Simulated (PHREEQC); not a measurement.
PHREEQC input (ion-association model, phreeqc.dat):

```
SOLUTION 1
  temp 25
  units mol/kgw
  pH 7 charge
  Cl 0.047
END
```

Output (species under 1e-12 mol/kgw left out):

```
Initial solution 1.

-----------------------------Solution composition------------------------------

	Elements           Molality       Moles

	Cl                4.700e-02   4.700e-02

----------------------------Description of solution----------------------------

                                       pH  =   1.395      Charge balance
                                       pe  =   4.000
    Specific Conductance (µS/cm,  25°C)  = 17482
                        Density (g/cm³)  =   0.99790
                               Volume (L)  =   1.00382
                        Activity of water  =   0.998
                 Ionic strength (mol/kgw)  =   4.700e-02
                       Mass of water (kg)  =   1.000e+00
                 Total alkalinity (eq/kg)  =  -4.700e-02
                       Temperature (°C)  =  25.00
                  Electrical balance (eq)  =   7.440e-15
 Percent error, 100*(Cat-|An|)/(Cat+|An|)  =   0.00
                               Iterations  =   8
                                  Total H  = 1.110594e+02
                                  Total O  = 5.550622e+01

----------------------------Distribution of species----------------------------

                                               Log       Log       Log    mole V
   Species          Molality    Activity  Molality  Activity     Gamma  cm³/mol

   H+              4.700e-02   4.025e-02    -1.328    -1.395    -0.067      0.00
   H2O             5.551e+01   9.984e-01     1.744    -0.001     0.000     18.07
Cl            4.700e-02
   Cl-             4.700e-02   3.846e-02    -1.328    -1.415    -0.087     18.25

------------------------------Saturation indices-------------------------------

  Phase               SI** log IAP   log K(298 K,   1 atm)

  H2(g)           -10.84    -13.94   -3.10  H2
  H2O(g)           -1.50     -0.00    1.50  H2O
  O2(g)           -61.61    -64.50   -2.89  O2

**For a gas, SI = log10(fugacity). Fugacity = pressure * phi / 1 atm.
  For ideal gases, phi = 1.
```

No solid was allowed to form. Species that the database lacks are ignored. Rows of some solids may be left out of the saturation table. The pe isn't typed and stays at its default of 4, so the indices of metals, sulfur and redox gases mean little.
